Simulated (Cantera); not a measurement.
Input: 1 mol SiC, 0.35 mol O2, 640 mol H2, 3.5 mol CO2.

These are equilibrium values from Cantera (NASA tables, ideal gas, pure condensed phases), not measurements of a reactor. Candidate condensed phases: C, C6H6, C7H8, C8H18, H2O, Si, SiC, SiO2; 123 gas species. The tables hold silica as quartz up to 1696 K and as liquid above; real silica turns to tridymite and cristobalite and melts near 1996 K. Kinetics and transport are ignored.

Stable condensed phases, one row left out:

```
T in °C \ P in Pa
            0.10       1      10     100    1000   10000  100000 1000000
   1750        A       A       A       A       A       A       A       A
   1650        A       A       A       A       A       A       A       B
   1450        A       A       A       A       A       B       B       B
   1350        A       A       A       A       B       B       B       B
   1250        A       A       A       B       B       B       B       B
   1150        A       A       B       B       B       B       B       B
   1050        B       B       B       B       B       B       B       B
    950        B       B       B       B       B       B       B       B
    850        B       B       B       B       B       B       B       B
    750        B       B       B       B       B       B       B       B
    650        B       B       B       B       B       B       B       B
```

A: gas only; B: SiO2.

Give the row for 1550 °C.

0.10: gas only; 1: gas only; 10: gas only; 100: gas only; 1000: gas only; 10000: gas only; 100000: SiO2; 1000000: SiO2.
